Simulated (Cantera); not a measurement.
Charge: 1 mol Ti(NMe2)4, 6.2 mol H2O, a varied amount of N2, 68 mol H2, at 10.0 mbar.

Cantera equilibrium calculation (NASA polynomials, part measured and part estimated; ideal gas, pure solids and liquids). Candidate condensed phases: C, C6H6, C7H8, C8H18, H2O, Ti, TiC, TiN, TiO, TiO2, Ti2O3, Ti3O5, Ti4O7; 139 gas species. The feed counts by its element totals alone. Mutual solubility and eutectic melting of coexisting phases are not modelled. TiN, TiC: taken at fixed stoichiometry. Condensed phases not in the tables: solid solutions among these carbides, nitrides and lower oxides. The numbers say what is thermodynamically allowed, not how fast it happens.

Stable condensed phases, one row left out:

```
T in K \ n(N2) in mol
          21  26  32  39  48  58  71  87 110 130 160 190 240
   1475    A   A   A   A   A   A   A   A   B   B   B   B   B
   1450    A   A   A   A   A   B   B   B   B   B   B   B   B
   1425    A   C   B   B   B   B   B   B   B   B   B   B   B
   1375    B   B   B   B   B   B   B   B   B   B   B   B   B
   1350    B   B   B   B   B   B   B   B   B   B   B   B   B
   1325    B   B   B   B   B   B   B   B   B   B   B   B   B
   1300    B   B   B   B   B   B   B   B   B   B   B   B   B
   1275    B   B   B   B   B   B   B   B   B   B   B   B   B
   1250    B   B   B   B   B   B   B   B   B   B   B   B   B
   1225    B   B   B   B   B   B   B   B   B   B   B   B   B
   1200    B   B   B   B   B   B   B   B   B   B   B   B   B
```

A: C + TiC; B: C + TiN; C: C + TiC + TiN.

Task: Give the row for 1400 K.

Result: 21: C + TiN; 26: C + TiN; 32: C + TiN; 39: C + TiN; 48: C + TiN; 58: C + TiN; 71: C + TiN; 87: C + TiN; 110: C + TiN; 130: C + TiN; 160: C + TiN; 190: C + TiN; 240: C + TiN.
